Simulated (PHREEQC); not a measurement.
PHREEQC input (ion-association model, wateq4f.dat):

```
SOLUTION_SPECIES
  PO4-3 + 3H+ = H3PO4  # constants of phreeqc.dat
    -log_k 21.721
    -delta_h -10.1 kJ
SOLUTION 1
  temp 45
  units mmol/kgw
  pH 7 charge
  As(3) 2.7
  P 0.083
END
```

Output (species under 1e-12 mol/kgw left out):

```
Initial solution 1.

-----------------------------Solution composition------------------------------

	Elements           Molality       Moles

	As(3)             2.700e-03   2.700e-03
	P                 8.300e-05   8.300e-05

----------------------------Description of solution----------------------------

                                       pH  =   4.092      Charge balance
                                       pe  =   4.000
                        Activity of water  =   1.000
                 Ionic strength (mol/kgw)  =   8.199e-05
                       Mass of water (kg)  =   1.000e+00
                 Total alkalinity (eq/kg)  =  -8.300e-05
                       Temperature (°C)  =  45.00
                  Electrical balance (eq)  =   3.973e-13
 Percent error, 100*(Cat-|An|)/(Cat+|An|)  =   0.00
                               Iterations  =   8
                                  Total H  = 1.110208e+02
                                  Total O  = 5.551465e+01

----------------------------Distribution of species----------------------------

                                               Log       Log       Log    mole V
   Species          Molality    Activity  Molality  Activity     Gamma  cm³/mol

   H+              8.181e-05   8.093e-05    -4.087    -4.092    -0.005      0.00
   OH-             4.907e-10   4.854e-10    -9.309    -9.314    -0.005     (0)
   H2O             5.551e+01   1.000e+00     1.744    -0.000     0.000     18.19
As(3)         2.700e-03
   H3AsO3          2.700e-03   2.700e-03    -2.569    -2.569     0.000     (0)
   H4AsO3+         1.094e-07   1.083e-07    -6.961    -6.966    -0.005     (0)
   H2AsO3-         4.800e-08   4.748e-08    -7.319    -7.323    -0.005     (0)
P             8.300e-05
   H2PO4-          8.172e-05   8.084e-05    -4.088    -4.092    -0.005     (0)
   H3PO4           1.204e-06   1.204e-06    -5.919    -5.919     0.000     (0)
   HPO4-2          7.195e-08   6.889e-08    -7.143    -7.162    -0.019     (0)

------------------------------Saturation indices-------------------------------

  Phase               SI** log IAP   log K(318 K,   1 atm)

  Arsenolite       -4.09     -5.14   -1.05  As2O3
  As_native       -15.58    -26.84  -11.26  As
  Claudetite       -4.11     -5.14   -1.03  As2O3
  H2(g)           -16.18    -19.41   -3.23  H2
  H2O(g)           -1.03     -0.00    1.03  H2O
  O2(g)           -44.49    -47.50   -3.01  O2

**For a gas, SI = log10(fugacity). Fugacity = pressure * phi / 1 atm.
  For ideal gases, phi = 1.
```

This is a speciation only: nothing precipitates in the calculation. H3PO4, which wateq4f.dat lacks, is added to it with the constant of phreeqc.dat. At this temperature some constants are extrapolated from 25 °C, and those without enthalpy data are left unchanged. Rows of some solids may be left out of the saturation table. The pe isn't typed and stays at its default of 4, so the indices of metals, sulfur and redox gases mean little. Solids whose constants lack an enthalpy keep their 25 °C log K in the table.
